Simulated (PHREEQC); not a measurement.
Model water analysis in mg/kgw, 25 °C, pH 6.29, pe 3:

| constituent | mg/kgw |
|---|---|
| Na | 1700 |
| K | 217 |
| Ca | 493 |
| Mg | 57.5 |
| Cl | 3230 |
| S(6) as SO4 | 981 |
| Alkalinity as HCO3 | 7 |
| Br | 105 |
| Ba | 2.75 |
| Si as SiO2 | 3.79 |

Valence states are taken as typed.

All values are PHREEQC results (ion-association model, phreeqc.dat), not measurements.

No solid was allowed to form.

**Question.** What ionic strength, specific conductance does the model give?

**Answer.** ionic strength 0.126 mol/kgw; specific conductance 10900 µS/cm.

**Question.** In which forms is Na present?

**Answer.** Na+ 99 %, NaSO4- 1.2 % of the Na.

Examples of supersaturated solids here: Barite. Others may be too.
